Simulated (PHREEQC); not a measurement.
PHREEQC input (ion-association model, wateq4f.dat):

```
SOLUTION 1
  temp 2.7
  units mol/kgw
  pH 7 charge
  S(6) 0.093
  Mg 0.093
  Cl 6.6e-05
  Mn(2) 3.3e-05
  Br 5e-05
  K 5e-05
  C(4) 1 CO2(g) -3.4
END
```

Output (species under 1e-10 mol/kgw left out):

```
Initial solution 1.

-----------------------------Solution composition------------------------------

	Elements           Molality       Moles

	Br                5.000e-05   5.000e-05
	C(4)              3.239e-05   3.239e-05  Equilibrium with CO2(g)
	Cl                6.600e-05   6.600e-05
	K                 5.000e-05   5.000e-05
	Mg                9.300e-02   9.300e-02
	Mn(2)             3.300e-05   3.300e-05
	S(6)              9.300e-02   9.300e-02

----------------------------Description of solution----------------------------

                                       pH  =   5.653      Charge balance
                                       pe  =   4.000
                        Activity of water  =   0.997
                 Ionic strength (mol/kgw)  =   2.224e-01
                       Mass of water (kg)  =   1.000e+00
                 Total alkalinity (eq/kg)  =  -1.728e-15
                       Total CO2 (mol/kg)  =   3.239e-05
                       Temperature (°C)  =   2.70
                  Electrical balance (eq)  =  -1.507e-14
 Percent error, 100*(Cat-|An|)/(Cat+|An|)  =  -0.00
                               Iterations  =  16
                                  Total H  = 1.110124e+02
                                  Total O  = 5.587829e+01

----------------------------Distribution of species----------------------------

                                               Log       Log       Log    mole V
   Species          Molality    Activity  Molality  Activity     Gamma  cm³/mol

   H+              2.783e-06   2.222e-06    -5.556    -5.653    -0.098      0.00
   OH-             9.462e-10   6.680e-10    -9.024    -9.175    -0.151     (0)
   H2O             5.551e+01   9.975e-01     1.744    -0.001     0.000     18.02
Br            5.000e-05
   Br-             5.000e-05   3.749e-05    -4.301    -4.426    -0.125     (0)
C(4)          3.239e-05
   CO2             2.651e-05   2.790e-05    -4.577    -4.554     0.022     (0)
   HCO3-           4.798e-06   3.580e-06    -5.319    -5.446    -0.127     (0)
   MgHCO3+         1.079e-06   7.743e-07    -5.967    -6.111    -0.144     (0)
   MnHCO3+         2.983e-09   2.204e-09    -8.525    -8.657    -0.132     (0)
   MgCO3           5.169e-10   5.441e-10    -9.287    -9.264     0.022     (0)
   CO3-2           1.343e-10   4.164e-11    -9.872   -10.380    -0.508     (0)
Cl            6.600e-05
   Cl-             6.600e-05   4.695e-05    -4.180    -4.328    -0.148     (0)
   MnCl+           1.788e-09   1.321e-09    -8.748    -8.879    -0.132     (0)
K             5.000e-05
   K+              4.667e-05   3.320e-05    -4.331    -4.479    -0.148     (0)
   KSO4-           3.328e-06   2.483e-06    -5.478    -5.605    -0.127     (0)
Mg            9.300e-02
   Mg+2            5.558e-02   1.928e-02    -1.255    -1.715    -0.460     (0)
   MgSO4           3.742e-02   3.938e-02    -1.427    -1.405     0.022     (0)
   MgHCO3+         1.079e-06   7.743e-07    -5.967    -6.111    -0.144     (0)
   MgOH+           4.660e-09   3.564e-09    -8.332    -8.448    -0.116     (0)
   MgCO3           5.169e-10   5.441e-10    -9.287    -9.264     0.022     (0)
Mn(2)         3.300e-05
   Mn+2            2.105e-05   6.906e-06    -4.677    -5.161    -0.484     (0)
   MnSO4           1.194e-05   1.257e-05    -4.923    -4.901     0.022     (0)
   MnHCO3+         2.983e-09   2.204e-09    -8.525    -8.657    -0.132     (0)
   MnCl+           1.788e-09   1.321e-09    -8.748    -8.879    -0.132     (0)
S(6)          9.300e-02
   SO4-2           5.556e-02   1.621e-02    -1.255    -1.790    -0.535     (0)
   MgSO4           3.742e-02   3.938e-02    -1.427    -1.405     0.022     (0)
   MnSO4           1.194e-05   1.257e-05    -4.923    -4.901     0.022     (0)
   KSO4-           3.328e-06   2.483e-06    -5.478    -5.605    -0.127     (0)
   HSO4-           3.104e-06   2.262e-06    -5.508    -5.646    -0.137     (0)

------------------------------Saturation indices-------------------------------

  Phase               SI** log IAP   log K(275 K,   1 atm)

  Birnessite      -18.15     25.45   43.60  MnO2
  Brucite          -8.86      9.59   18.45  Mg(OH)2
  CO2(g)           -3.40     -4.55   -1.15  CO2
  Epsomite         -1.21     -3.51   -2.31  MgSO4:7H2O
  H2(g)           -19.31    -22.35   -3.05  H2
  H2O(g)           -2.13     -0.00    2.13  H2O
  Hausmannite     -29.25     37.74   66.99  Mn3O4
  Magnesite        -4.43    -12.10   -7.66  MgCO3
  Manganite        -9.54     15.80   25.34  MnOOH
  MnCl2:4H2O      -15.50    -13.82    1.68  MnCl2:4H2O
  MnSO4           -10.54     -6.95    3.59  MnSO4
  Nsutite         -17.11     25.45   42.56  MnO2
  O2(g)           -52.77    -55.46   -2.69  O2
  Pyrochroite      -9.06      6.14   15.20  Mn(OH)2
  Pyrolusite      -19.79     25.45   45.24  MnO2
  Rhodochrosite    -4.50    -15.54  -11.05  MnCO3
  Rhodochrosite(d)  -5.15    -15.54  -10.39  MnCO3

**For a gas, SI = log10(fugacity). Fugacity = pressure * phi / 1 atm.
  For ideal gases, phi = 1.
```

No solid was allowed to form. Constants without temperature data keep their 25 °C values here. Rows of some solids may be left out of the saturation table. The pe isn't typed and stays at its default of 4, so the indices of metals, sulfur and redox gases mean little. Solids whose constants lack an enthalpy keep their 25 °C log K in the table.
